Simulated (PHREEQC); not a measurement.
Model water analysis in mg/L, 80 °C, pH 2.91, pe 12.7:

| constituent | mg/L |
|---|---|
| Na | 262 |
| K | 0.577 |
| Ca | 30.6 |
| Mg | 6.86 |
| Cl | 28.7 |
| S(6) as SO4 | 782 |
| F | 0.316 |
| Al | 17.1 |

Valence states are taken as typed.

All values are PHREEQC results (ion-association model, phreeqc.dat), not measurements.

**Question.** Give the saturation index SI = log(IAP/K) of Gypsum (CaSO4:2H2O), Al(OH)3(a) (Al(OH)3), Gibbsite (Al(OH)3), before anything precipitates. Which could form?

**Answer.** Gypsum -1.32; Al(OH)3(a) -3.66; Gibbsite -1.39. All of them are undersaturated. (pH 2.91.)

At this temperature some constants are extrapolated from 25 °C, and those without enthalpy data are left unchanged. Fluoro complexes past AlF4- and FeF3 are missing from the database.
